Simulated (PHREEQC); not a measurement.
Synthetic water in mg/kgw, 25 °C, pH 5.99, pe -1.2:

| constituent | mg/kgw |
|---|---|
| Na | 8.55 |
| K | 0.0173 |
| Ca | 18.9 |
| Mg | 0.0637 |
| Cl | 5.28 |
| S(6) as SO4 | 32.9 |
| Alkalinity as HCO3 | 28.5 |
| Si as SiO2 | 0.245 |
| Br | 0.0497 |
| Mn(2) | 0.0138 |
| Li | 0.00582 |
| Ba | 0.825 |
| Sr | 0.147 |

Valence states are taken as typed.

All values are PHREEQC results (ion-association model, phreeqc.dat), not measurements.

No solid was allowed to form.

What specific conductance does the model give?

specific conductance 149 µS/cm.

In which forms is S present?

SO4-2 95 %, CaSO4 5.1 % of the S.

Saturation is exceeded, for instance for Barite; the values hold only as long as no solid forms.
